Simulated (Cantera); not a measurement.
Predominance diagram of Ca at 1825 K against the partial pressures of O₂ and Br₂ (log10, bar). Source: NASA polynomial tables (part measured, part estimated), evaluated in Cantera. Candidates: Ca(l), CaBr₂(l), CaO(s). Only these pure phases compete in this equilibrium. Not in the tables: oxide halides.

```
log p(Br₂) \ log p(O₂)
        columns: -13, -11.9, -10.8, -9.8, -8.7, -7.6, -6.5, -5.5, -4.4, -3.3, -2.2, -1.2, -0.1, 1
      0  A A A A A A A A A A A A A A
   -0.7  A A A A A A A A A A A A A B
   -1.4  A A A A A A A A A A A A B B
   -2.1  A A A A A A A A A A B B B B
   -2.8  A A A A A A A A A B B B B B
   -3.5  A A A A A A A A B B B B B B
   -4.2  A A A A A A A B B B B B B B
   -4.8  A A A A A B B B B B B B B B
   -5.5  A A A A B B B B B B B B B B
   -6.2  A A A B B B B B B B B B B B
   -6.9  A A B B B B B B B B B B B B
   -7.6  B B B B B B B B B B B B B B
   -8.3  B B B B B B B B B B B B B B
     -9  B B B B B B B B B B B B B B
```

A: CaBr₂(l); B: CaO(s).
